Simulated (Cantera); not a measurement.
Mixture: C₂H₄ : O₂ : N₂ = 1 : 3.61 : 13.6 (molar parts), equivalence ratio 0.83, at 3750 Torr, adiabatic and at constant pressure. Ignition delay is the time to a rise of 400 K.

Computed with Cantera and GRI-Mech 3.0 (53 species, 325 reactions). GRI-Mech 3.0 was tuned for natural gas; its chemistry of ethylene as a main component is partial and can be far from experiment.

```csv
quantity,before,after
delay at 1050 K,42.1 ms,73.7 ms
delay at 1250 K,0.219 ms,0.285 ms
delay at 1450 K,12.4 µs,19.6 µs
delay at 1650 K,4.59 µs,7.91 µs
apparent activation energy between 1550 and 1750 K,85 kJ/mol,79 kJ/mol
```

Q: What was changed between the two runs?
A) pressure from 3750 Torr to 9750 Torr
B) N2 13.6 to 29 parts
C) pressure from 3750 Torr to 750 Torr
D) constant volume in place of constant pressure

A: B, N2 13.6 to 29 parts
